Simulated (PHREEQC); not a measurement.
Part of a PHREEQC output (ion-association model, phreeqc.dat) (species under 1e-09 mol/kgw left out):

```
Initial solution 1.

-----------------------------Solution composition------------------------------

	Elements           Molality       Moles

	F                 1.511e-01   1.511e-01
	N(-3)             8.800e-05   8.800e-05
	Na                8.600e-04   8.600e-04
	S(6)              4.300e-03   4.300e-03
	Si                4.400e-05   4.400e-05

----------------------------Description of solution----------------------------

                                       pH  =   1.832      Charge balance
                                       pe  =   4.000
    Specific Conductance (µS/cm,  25°C)  = 6044
                        Density (g/cm³)  =   0.99861
                               Volume (L)  =   1.00486
                        Activity of water  =   0.997
                 Ionic strength (mol/kgw)  =   1.970e-02
                       Mass of water (kg)  =   1.000e+00
                 Total alkalinity (eq/kg)  =  -1.588e-01
                       Temperature (°C)  =  25.00
                  Electrical balance (eq)  =  -1.903e-15
 Percent error, 100*(Cat-|An|)/(Cat+|An|)  =  -0.00
                               Iterations  =  19
                                  Total H  = 1.111714e+02
                                  Total O  = 5.552342e+01

----------------------------Distribution of species----------------------------

                                               Log       Log       Log    mole V
   Species          Molality    Activity  Molality  Activity     Gamma  cm³/mol

   H+              1.653e-02   1.471e-02    -1.782    -1.832    -0.051      0.00
   H2O             5.551e+01   9.971e-01     1.744    -0.001     0.000     18.07
F             1.511e-01
   HF              1.362e-01   1.369e-01    -0.866    -0.864     0.002     12.50
   F-              7.149e-03   6.203e-03    -2.146    -2.207    -0.062     -1.21
   HF2-            3.738e-03   3.257e-03    -2.427    -2.487    -0.060     22.16
   SiF6-2          4.400e-05   2.575e-05    -4.357    -4.589    -0.233     42.98
   NaF             2.645e-06   2.657e-06    -5.578    -5.576     0.002      7.26
N(-3)         8.800e-05
   NH4+            8.659e-05   7.469e-05    -4.063    -4.127    -0.064     18.05
   NH4SO4-         1.414e-06   1.232e-06    -5.850    -5.909    -0.060     37.76
Na            8.600e-04
   Na+             8.519e-04   7.443e-04    -3.070    -3.128    -0.059     -1.32
   NaSO4-          5.450e-06   4.776e-06    -5.264    -5.321    -0.057     14.69
   NaF             2.645e-06   2.657e-06    -5.578    -5.576     0.002      7.26
S(6)          4.300e-03
   SO4-2           2.192e-03   1.280e-03    -2.659    -2.893    -0.233     14.92
   HSO4-           2.101e-03   1.831e-03    -2.678    -2.737    -0.060     40.38
   NaSO4-          5.450e-06   4.776e-06    -5.264    -5.321    -0.057     14.69
   NH4SO4-         1.414e-06   1.232e-06    -5.850    -5.909    -0.060     37.76
Si            4.400e-05
   SiF6-2          4.400e-05   2.575e-05    -4.357    -4.589    -0.233     42.98

------------------------------Saturation indices-------------------------------

  Phase               SI** log IAP   log K(298 K,   1 atm)

  Chalcedony      -10.65    -14.20   -3.55  SiO2
  H2(g)           -11.71    -14.81   -3.10  H2
  H2O(g)           -1.50     -0.00    1.50  H2O
  NH3(g)          -13.33    -11.54    1.80  NH3
  O2(g)           -59.86    -62.75   -2.89  O2
  Quartz          -10.22    -14.20   -3.98  SiO2
  SiO2(a)         -11.49    -14.20   -2.71  SiO2

**For a gas, SI = log10(fugacity). Fugacity = pressure * phi / 1 atm.
  For ideal gases, phi = 1.
```

What share of the S does its main species hold, and what mean charge does dissolved S carry?

SO4-2 holds 51 % of the S; over all its species the charge per S is -1.51.

This is a speciation only: nothing precipitates in the calculation. SiF6-2 is the database's only silicon fluoride. Rows of some solids may be left out of the saturation table. The pe isn't typed and stays at its default of 4, so the indices of metals, sulfur and redox gases mean little. The printed conductance leaves out ions that have no diffusion coefficient in the database.
